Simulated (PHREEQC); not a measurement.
Part of a PHREEQC output (ion-association model, phreeqc.dat) (species under 1e-09 mol/kgw left out):

```
Initial solution 1.

-----------------------------Solution composition------------------------------

	Elements           Molality       Moles

	Cl                9.900e-03   9.900e-03
	Cu(2)             1.200e-03   1.200e-03
	N(5)              1.200e-04   1.200e-04
	Na                9.900e-03   9.900e-03
	S(6)              1.200e-03   1.200e-03

----------------------------Description of solution----------------------------

                                       pH  =   3.993      Charge balance
                                       pe  =   4.000
    Specific Conductance (µS/cm,  25°C)  = 1439
                        Density (g/cm³)  =   0.99766
                               Volume (L)  =   1.00312
                        Activity of water  =   1.000
                 Ionic strength (mol/kgw)  =   1.433e-02
                       Mass of water (kg)  =   1.000e+00
                 Total alkalinity (eq/kg)  =  -1.200e-04
                       Temperature (°C)  =  25.00
                  Electrical balance (eq)  =   1.175e-11
 Percent error, 100*(Cat-|An|)/(Cat+|An|)  =   0.00
                               Iterations  =   9
                                  Total H  = 1.110126e+02
                                  Total O  = 5.551138e+01

----------------------------Distribution of species----------------------------

                                               Log       Log       Log    mole V
   Species          Molality    Activity  Molality  Activity     Gamma  cm³/mol

   H+              1.127e-04   1.016e-04    -3.948    -3.993    -0.045      0.00
   H2O             5.551e+01   9.996e-01     1.744    -0.000     0.000     18.07
Cl            9.900e-03
   Cl-             9.882e-03   8.743e-03    -2.005    -2.058    -0.053     18.16
   CuCl+           1.834e-05   1.624e-05    -4.737    -4.789    -0.053      0.72
   CuCl2           7.601e-08   7.626e-08    -7.119    -7.118     0.001     31.02
Cu(2)         1.200e-03
   Cu+2            1.088e-03   6.903e-04    -2.963    -3.161    -0.198    -26.35
   CuSO4           9.350e-05   9.381e-05    -4.029    -4.028     0.001     13.09
   CuCl+           1.834e-05   1.624e-05    -4.737    -4.789    -0.053      0.72
   CuOH+           7.672e-08   6.794e-08    -7.115    -7.168    -0.053     (0)
   CuCl2           7.601e-08   7.626e-08    -7.119    -7.118     0.001     31.02
   Cu2(OH)2+2      3.271e-09   2.020e-09    -8.485    -8.695    -0.209     (0)
   Cu(OH)2         1.393e-09   1.397e-09    -8.856    -8.855     0.001     (0)
N(5)          1.200e-04
   NO3-            1.200e-04   1.058e-04    -3.921    -3.975    -0.055     29.57
Na            9.900e-03
   Na+             9.867e-03   8.765e-03    -2.006    -2.057    -0.051     -1.35
   NaSO4-          3.283e-05   2.924e-05    -4.484    -4.534    -0.050     14.50
S(6)          1.200e-03
   SO4-2           1.066e-03   6.656e-04    -2.972    -3.177    -0.205     14.84
   CuSO4           9.350e-05   9.381e-05    -4.029    -4.028     0.001     13.09
   NaSO4-          3.283e-05   2.924e-05    -4.484    -4.534    -0.050     14.50
   HSO4-           7.414e-06   6.572e-06    -5.130    -5.182    -0.052     40.36

------------------------------Saturation indices-------------------------------

  Phase               SI** log IAP   log K(298 K,   1 atm)

  H2(g)           -16.04    -19.14   -3.10  H2
  H2O(g)           -1.50     -0.00    1.50  H2O
  Halite           -5.69     -4.12    1.57  NaCl
  O2(g)           -51.21    -54.11   -2.89  O2

**For a gas, SI = log10(fugacity). Fugacity = pressure * phi / 1 atm.
  For ideal gases, phi = 1.
```

What share of the Cu does its main species hold, and what mean charge does dissolved Cu carry?

Cu+2 holds 91 % of the Cu; over all its species the charge per Cu is 1.83.

No solid was allowed to form. Rows of some solids may be left out of the saturation table. The pe isn't typed and stays at its default of 4, so the indices of metals, sulfur and redox gases mean little.
